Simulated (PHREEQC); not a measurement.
PHREEQC input (ion-association model, wateq4f.dat):

```
SOLUTION 1
  temp 25
  units mmol/kgw
  pH 7 charge
  Cl 1.94
  Cu(2) 0.97
SOLUTION 2
  temp 25
  units mmol/kgw
  pH 7 charge
  S(6) 18
  Cu(2) 18
  Cl 24.207
  Fe(3) 0.069
END
SELECTED_OUTPUT 1
  -reset false
  -pH true
  -pe true
  -ionic_strength true
  -water true
  -totals Cl Cu Fe S Cu(1) Cu(2) Fe(2) Fe(3) S(-2) S(6)
  -molalities H+ Cl- Cu+2 Fe+2 SO4-2 Fe+3 FeOH+2 FeOH+ Fe(OH)3- FeSO4+
    FeCl+2 FeCl2+ FeCl3 FeSO4 HSO4- H2S HS- S-2 O2 Fe(OH)2+
    Fe(OH)3 Fe(OH)4- Fe(OH)2 FeHSO4+ OH- FeHSO4+2 CuCl2- CuCl3-2 Cu+ CuCl+
    CuCl2 CuCl3- CuCl4-2 CuOH+ Cu(OH)2 Cu(OH)3- Cu(OH)4-2 Cu2(OH)2+2 CuSO4 Cu(HS)3-
    Fe(SO4)2- Fe2(OH)2+4 Fe3(OH)4+5 Fe(HS)2 Fe(HS)3- FeCl+
  -equilibrium_phases Goethite Cu(OH)2 Brochantite Antlerite Atacamite Chalcanthite
PRINT
  -reset false
MIX 1
  1 1
  2 0
EQUILIBRIUM_PHASES 1
  Goethite 0 0
  Cu(OH)2 0 0
  Brochantite 0 0
  Antlerite 0 0
  Atacamite 0 0
  Chalcanthite 0 0
  O2(g) -0.68 10
END
# ... the last block is repeated for the other 10 points of share of solution B
```

Selected output (columns that matter, 11 of 11 rows; share of solution B added in front):

```
share of solution B	pH	mu	Cl	Cu	Fe	S	m_H+	m_Cl-	m_Cu+2	m_SO4-2	m_Fe+3	m_FeSO4+	m_HSO4-	Goethite
0	5.2946	0.0028986	0.00194	0.00097	0	0	5.3584e-06	0.001936	0.00096128	0	0	0	0	0
0.1	2.6923	0.010691	0.0041667	0.002673	1.5746e-08	0.0018	0.0022288	0.004149	0.002373	0.0013258	1.9352e-09	8.9133e-09	0.00019184	6.8843e-06
0.2	2.4206	0.017723	0.0063934	0.004376	1.3383e-07	0.0036	0.0042475	0.0063548	0.003692	0.0023609	1.5032e-08	9.6323e-08	0.00059352	1.3666e-05
0.3	2.2654	0.024384	0.0086201	0.006079	4.8163e-07	0.0054	0.006153	0.0085545	0.0049717	0.00325	4.9494e-08	3.6721e-07	0.0011077	2.0218e-05
0.4	2.1568	0.030813	0.010847	0.007782	1.1934e-06	0.0072	0.0079817	0.010749	0.0062286	0.0040458	1.1492e-07	9.2736e-07	0.0016975	2.6407e-05
0.5	2.0734	0.037079	0.013074	0.009485	2.4047e-06	0.009	0.0097529	0.012938	0.0074706	0.0047753	2.2054e-07	1.879e-06	0.0023434	3.2095e-05
0.6	2.0058	0.043222	0.0153	0.011188	4.2515e-06	0.0108	0.011478	0.015122	0.0087022	0.0054544	3.7525e-07	3.3203e-06	0.0030334	3.7148e-05
0.7	1.9489	0.04927	0.017527	0.012891	6.8696e-06	0.0126	0.013165	0.017301	0.009926	0.0060935	5.877e-07	5.3454e-06	0.0037594	4.143e-05
0.8	1.8999	0.055239	0.019754	0.014594	1.0395e-05	0.0144	0.014818	0.019476	0.011144	0.0066998	8.6629e-07	8.0448e-06	0.0045157	4.4805e-05
0.9	1.8569	0.061143	0.02198	0.016297	1.4961e-05	0.0162	0.016443	0.021647	0.012357	0.0072785	1.2192e-06	1.1506e-05	0.0052979	4.7139e-05
1	1.8185	0.066991	0.024207	0.018	2.0705e-05	0.018	0.018042	0.023814	0.013566	0.0078337	1.6543e-06	1.5811e-05	0.0061025	4.8295e-05
```
